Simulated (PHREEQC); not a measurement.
# Sulfide liquor: speciation

Solution (70 °C): 2.8 mmol/kgw Na2S, 4.3 mmol/kgw HCl and 60 mmol/kgw NaAsO2. Closed to the air; pH follows from the charge balance.

Model: ion-association model, wateq4f.dat, run in PHREEQC.

No solid was allowed to form.

Predict the pH, ionic strength.

pH 10.08; ionic strength 0.0656 mol/kgw.

In which forms is As present?

H2AsO3- 96 %, AsS(OH)(HS)- 2.2 %, H3AsO3 2.0 % of the As.

Species that the database lacks are ignored. Away from 25 °C the constants follow the database's enthalpies or fits; those with neither stay at their 25 °C values. The polysulfide entries of wateq4f.dat were taken out for this run.
